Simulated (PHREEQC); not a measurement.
Brine: speciation

Consider water at 25 °C with 0.63 mol LiCl, 0.49 mol CaCl2 and 0.071 mol MgCl2 per kg of water. Closed to the air; pH follows from the charge balance.

Computed with PHREEQC (Pitzer model, pitzer.dat).

Each row changes one thing in this solution. Precipitation was switched off in this run.

| case | MgOH+ (mol/kgw) | SI of Brucite (Mg(OH)2) | SI of Bischofite (MgCl2:6H2O) |
|---|---|---|---|
| as made | 1.14e-7 | -5.81 | -6.23 |
| CaCl2 from 0.49 to 0.539 mol/kgw | 1.15e-7 | -5.84 | -6.17 |
| MgCl2 from 0.071 to 0.355 mol/kgw | 3.74e-7 | -5.67 | … |
| LiCl from 0.63 to 0.063 mol/kgw | 1.14e-7 | -5.75 | -6.65 |
| LiCl from 0.63 to 0.126 mol/kgw | 1.13e-7 | -5.76 | … |

Q: Fill in the missing entries.

A: 
- MgCl2 from 0.071 to 0.355 mol/kgw, SI of Bischofite (MgCl2:6H2O): -5.18
- LiCl from 0.63 to 0.126 mol/kgw, SI of Bischofite (MgCl2:6H2O): -6.60
